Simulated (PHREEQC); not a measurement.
Part of a PHREEQC output (ion-association model, wateq4f.dat) (species under 1e-09 mol/kgw left out):

```
Initial solution 1.

-----------------------------Solution composition------------------------------

	Elements           Molality       Moles

	B                 8.600e-04   8.600e-04
	C(4)              2.100e-03   2.100e-03
	K                 4.300e-01   4.300e-01
	Na                4.200e-03   4.200e-03

----------------------------Description of solution----------------------------

                                       pH  =  13.617      Charge balance
                                       pe  =   4.000
                        Activity of water  =   0.985
                 Ionic strength (mol/kgw)  =   4.362e-01
                       Mass of water (kg)  =   1.000e+00
                 Total alkalinity (eq/kg)  =   4.342e-01
                       Total CO2 (mol/kg)  =   2.100e-03
                       Temperature (°C)  =  20.00
                  Electrical balance (eq)  =  -1.570e-13
 Percent error, 100*(Cat-|An|)/(Cat+|An|)  =  -0.00
                               Iterations  =  10
                                  Total H  = 1.114433e+02
                                  Total O  = 5.594424e+01

----------------------------Distribution of species----------------------------

                                               Log       Log       Log    mole V
   Species          Molality    Activity  Molality  Activity     Gamma  cm³/mol

   OH-             4.291e-01   2.770e-01    -0.367    -0.557    -0.190     (0)
   H2O             5.551e+01   9.853e-01     1.744    -0.006     0.000     18.05
B             8.600e-04
   H2BO3-          8.600e-04   5.221e-04    -3.066    -3.282    -0.217     (0)
   H3BO3           2.174e-08   2.404e-08    -7.663    -7.619     0.044     (0)
C(4)          2.100e-03
   CO3-2           2.069e-03   5.008e-04    -2.684    -3.300    -0.616     (0)
   NaCO3-          3.062e-05   2.148e-05    -4.514    -4.668    -0.154     (0)
   HCO3-           4.093e-07   2.871e-07    -6.388    -6.542    -0.154     (0)
K             4.300e-01
   K+              4.300e-01   2.818e-01    -0.367    -0.550    -0.184     (0)
Na            4.200e-03
   Na+             4.169e-03   2.977e-03    -2.380    -2.526    -0.146     (0)
   NaCO3-          3.062e-05   2.148e-05    -4.514    -4.668    -0.154     (0)

------------------------------Saturation indices-------------------------------

  Phase               SI** log IAP   log K(293 K,   1 atm)

  CO2(g)          -12.36    -13.77   -1.41  CO2
  H2(g)           -35.23    -38.36   -3.13  H2
  H2O(g)           -1.65     -0.01    1.64  H2O
  Nahcolite        -8.47     -9.07   -0.59  NaHCO3
  Natron           -6.91     -8.42   -1.51  Na2CO3:10H2O
  O2(g)           -14.46    -17.31   -2.85  O2
  Thermonatrite    -8.52     -8.36    0.16  Na2CO3:H2O
  Trona           -16.86    -17.43   -0.57  NaHCO3:Na2CO3:2H2O

**For a gas, SI = log10(fugacity). Fugacity = pressure * phi / 1 atm.
  For ideal gases, phi = 1.
```

Q: What share of the C does its main species hold, and what mean charge does dissolved C carry?

A: CO3-2 holds 99 % of the C; over all its species the charge per C is -1.99.

This is a speciation only: nothing precipitates in the calculation. Species that the database lacks are ignored. Rows of some solids may be left out of the saturation table. The pe isn't typed and stays at its default of 4, so the indices of metals, sulfur and redox gases mean little.
